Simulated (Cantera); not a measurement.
A perfectly stirred reactor is fed with C2H4 : O2 : N2 = 1 : 3.9 : 14.6 (molar parts), equivalence ratio 0.77, at 2.47 atm; it is adiabatic with a 800 K inlet, and is followed from long to short residence time, starting on the burning branch (τ in s: 0.2, 0.05, 0.013, 0.0033, 0.00085, 0.00022, 5.6e-05, 1.4e-05, 3.7e-06).

Computed with Cantera and GRI-Mech 3.0 (53 species, 325 reactions). GRI-Mech 3.0 was tuned for natural gas; its chemistry of ethylene as a main component is partial and can be far from experiment.

Task: What does this change do: C2H4 1 to 1.4 parts?

Result: 
```tsv
quantity	before	after
blow-out, bracketed by the residence times tried	burning at 14.0 µs, out at 3.70 µs	burning at 14.0 µs, out at 3.70 µs
x(C2H4) at τ = 0.200 s	1.35e-7	7.50e-8
x(O2) at τ = 0.200 s	0.0439	0.00840
x(H2O) at τ = 0.200 s	0.0972	0.121
x(CH2) at τ = 0.200 s	6.85e-9	1.31e-8
x(CH2CO) at τ = 0.200 s	3.68e-8	1.52e-8
x(C2H4) at τ = 0.850 ms	1.81e-5	1.31e-5
x(O2) at τ = 0.850 ms	0.0509	0.0136
x(H2O) at τ = 0.850 ms	0.0930	0.116
x(CH2) at τ = 0.850 ms	1.06e-6	2.06e-6
x(CH2CO) at τ = 0.850 ms	8.86e-6	3.91e-6
```

Task: What does this change do: pressure from 2.47 atm to 3.65 atm?

Result: 
```tsv
quantity	before	after
blow-out, bracketed by the residence times tried	burning at 14.0 µs, out at 3.70 µs	burning at 14.0 µs, out at 3.70 µs
x(C2H4) at τ = 0.200 s	1.35e-7	1.01e-7
x(O2) at τ = 0.200 s	0.0439	0.0434
x(H2O) at τ = 0.200 s	0.0972	0.0977
x(CH2) at τ = 0.200 s	6.85e-9	4.85e-9
x(CH2CO) at τ = 0.200 s	3.68e-8	2.60e-8
x(C2H4) at τ = 0.850 ms	1.81e-5	1.54e-5
x(O2) at τ = 0.850 ms	0.0509	0.0495
x(H2O) at τ = 0.850 ms	0.0930	0.0949
x(CH2) at τ = 0.850 ms	1.06e-6	8.64e-7
x(CH2CO) at τ = 0.850 ms	8.86e-6	6.34e-6
```
